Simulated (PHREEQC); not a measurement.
Predominance of Pb at 40 °C: total Pb 0.0001 mol/kgw, in an inert sodium salt; pH is set by adding NaOH or an inert acid, and the ionic strength runs from 0.0015 to 0.43 mol/kgw over the map. No CO2 enters from the air. The second axis is log10 of total F in mol/kgw; Pb is present as Pb, under 0.21 atm of O2. The run lets PbF2, Litharge precipitate or redissolve, and no other solid.  Each point names the form that holds most of the Pb.

The numbers come from PHREEQC with the ion-association model, wateq4f.dat.

```
log total F | pH from 1 to 9 in steps of 0.5
    -1 | 1 1 1 1 1 1 1 1 4 4 4 4 4 1 1 2 2
  -1.5 | 1 1 1 1 1 1 1 1 1 1 1 1 1 1 1 2 2
    -2 | 1 1 1 1 1 1 1 1 1 1 1 1 1 1 3 2 2
  -2.5 | 1 1 1 1 1 1 1 1 1 1 1 1 1 1 3 2 2
    -3 | 1 1 1 1 1 1 1 1 1 1 1 1 1 1 3 2 2
  -3.5 | 1 1 1 1 1 1 1 1 1 1 1 1 1 1 3 2 2
    -4 | 1 1 1 1 1 1 1 1 1 1 1 1 1 1 3 2 2
  -4.5 | 1 1 1 1 1 1 1 1 1 1 1 1 1 1 3 2 2
    -5 | 1 1 1 1 1 1 1 1 1 1 1 1 1 1 3 2 2
  -5.5 | 1 1 1 1 1 1 1 1 1 1 1 1 1 1 3 2 2
    -6 | 1 1 1 1 1 1 1 1 1 1 1 1 1 1 3 2 2
  -6.5 | 1 1 1 1 1 1 1 1 1 1 1 1 1 1 3 2 2
    -7 | 1 1 1 1 1 1 1 1 1 1 1 1 1 1 3 2 2
```

Key: 1 = Pb+2, 2 = Pb3(OH)4+2, 3 = PbOH+, 4 = PbF2 (solid).

Phases and species missing from the database can't appear, and slow reactions may keep a real system off this map. Constants without temperature data keep their 25 °C values here.
